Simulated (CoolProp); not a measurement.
The fluid at 298.15 K and 2.63 MPa is throttled through a valve to 1.12 MPa with no heat exchange. The same conditions are run with several fluids, on thermodynamics alone (safety and materials aside).

Values from CoolProp's reference Helmholtz-energy equation of state of each fluid (1,2-dichloroethane: Thol 2015; n-hexane: Thol 2019; R1234yf: Lemmon 2022; cyclohexane: Zhou 2014; chloromethane (R40): Thol 2014).

| fluid | temperature change (K) | final density (kg/m³) |
|---|---|---|
| 1,2-dichloroethane | +0.6 | [?] |
| n-hexane | +0.6 | 655 |
| R1234yf | +0.0 | 1090 |
| cyclohexane | +0.7 | 774 |
| chloromethane (R40) | [?] | [?] |

### Question
Some entries are withheld; supply them.

### Answer

- 1,2-dichloroethane, final density (kg/m³): 1250
- chloromethane (R40), temperature change (K): +0.3
- chloromethane (R40), final density (kg/m³): 912
